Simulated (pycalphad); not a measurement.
CALPHAD calculation (pycalphad, COST 507 light-alloy database (1999)), 1 atm. The data set is of 1999 and partly superseded. Phase fractions are per mole of atoms.

Q: Give the equilibrium state of Si-18.12Al (wt.%) at 777 °C.

A: diamond (Si), fraction 0.748, with <0.01 Al wt.%; liquid, fraction 0.252, with 73.5 Al wt.%.

Q: Give the equilibrium state of Si-18.12Al (wt.%) at 227 °C.

A: 
```
T = 500.00 K, P = 101325 Pa, N = 1 mol of atoms
G = -11544 J/mol, H = 4582 J/mol, S = 32.25 J/(mol K)  (SER reference)
chemical potentials (J/mol): Si -10615, Al -15579
phase             fraction      x(Si)      x(Al)
DIAMOND_A4          0.8128     1.0000   1.22e-11
FCC_A1              0.1872   0.000131     0.9999
```

FCC_A1 is fcc; DIAMOND_A4 is diamond (Si).
